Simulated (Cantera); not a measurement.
What does this Cantera script print?

```python
import numpy as np
import cantera as ct

gas_names = """
    H S2 HF SF6 SF4
""".split()
cond_names = """
    KHF2(a) KHF2(b) KHF2(L) K2S(1) K2S(2) K2S(3) K2S(L) K(cr) K(L)
""".split()


# ... load() reads the species with a 1 bar reference pressure and builds the phases ...
species = {s.name: s for s in load("nasa_gas.yaml", gas_names) + load("nasa_condensed.yaml", cond_names)}
# Each term lists the table entries of one substance; the one whose range holds T is used.
reactions = {
    '4 H(g) + S2(g) + 4 KHF2 = 8 HF(g) + 2 K2S':
        [(-4, ['H']), (-1, ['S2']), (-4, ['KHF2(a)', 'KHF2(b)', 'KHF2(L)']), (8, ['HF']), (2, ['K2S(1)', 'K2S(2)', 'K2S(3)', 'K2S(L)'])],
    'H(g) + K + SF6(g) = KHF2 + SF4(g)':
        [(-1, ['H']), (-1, ['K(cr)', 'K(L)']), (-1, ['SF6']), (1, ['KHF2(a)', 'KHF2(b)', 'KHF2(L)']), (1, ['SF4'])],
}


def pick(names, T):
    return next(species[n] for n in names if species[n].thermo.min_temp <= T <= species[n].thermo.max_temp)


results = []
for label, terms in reactions.items():
    print(label)
    print("     T/K   dH/kJ  dS/(J/K)   dG/kJ   log10 K")
    for T in [300, 475, 550, 625, 700, 775, 850]:
        used = [(nu, pick(names, T)) for nu, names in terms]
        dH = sum(nu * s.thermo.h(T) for nu, s in used) / 1e6
        dS = sum(nu * s.thermo.s(T) for nu, s in used) / 1e3
        dG = dH - T * dS / 1e3
        logK = -dG * 1e6 / (ct.gas_constant * T * np.log(10))
        results.append((label, T, dH, dS, dG, logK, [s.name for _, s in used]))
        print(f"{T:8g} {dH:8.1f} {dS:8.1f} {dG:8.1f} {logK:8.2f}")
```

Output:

```
4 H(g) + S2(g) + 4 KHF2 = 8 HF(g) + 2 K2S
     T/K   dH/kJ  dS/(J/K)   dG/kJ   log10 K
     300   -208.8    516.9   -363.9    63.35
     475   -266.5    388.5   -451.1    49.60
     550   -302.9    317.5   -477.5    45.35
     625   -313.2    300.0   -500.7    41.84
     700   -323.3    284.7   -522.6    38.99
     775   -333.4    271.0   -543.4    36.62
     850   -342.8    259.4   -563.3    34.61
H(g) + K + SF6(g) = KHF2 + SF4(g)
     T/K   dH/kJ  dS/(J/K)   dG/kJ   log10 K
     300   -692.0    -67.1   -671.8   116.97
     475   -682.0    -47.5   -659.5    72.52
     550   -674.2    -32.2   -656.5    62.35
     625   -673.1    -30.3   -654.2    54.67
     700   -672.1    -28.8   -652.0    48.65
     775   -671.2    -27.5   -649.8    43.80
     850   -670.4    -26.6   -647.8    39.81
```

Source: NASA polynomial tables (part measured, part estimated), evaluated in Cantera. Condensed species are held in their standard states even where they would react or evaporate.
